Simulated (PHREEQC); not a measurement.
A made-up water analysis in mmol/kgw, 25 °C, pH 2.68, pe 8.8:

```csv
constituent,mmol/kgw
Na,10.3
K,0.238
Ca,2.81
Mg,4.96
Cl,0.711
S(6),14.9
Ba,0.02
Sr,0.00673
Li,0.79
```

Valence states are taken as typed.

Equilibrium calculation in PHREEQC: ion-association model, phreeqc.dat.

Give the saturation index SI = log(IAP/K) of Gypsum (CaSO4:2H2O), Barite (BaSO4), Celestite (SrSO4), before anything precipitates. Which could form?

Gypsum -0.72; Barite +2.19; Celestite -1.27. Supersaturated: Barite. (pH 2.68.)
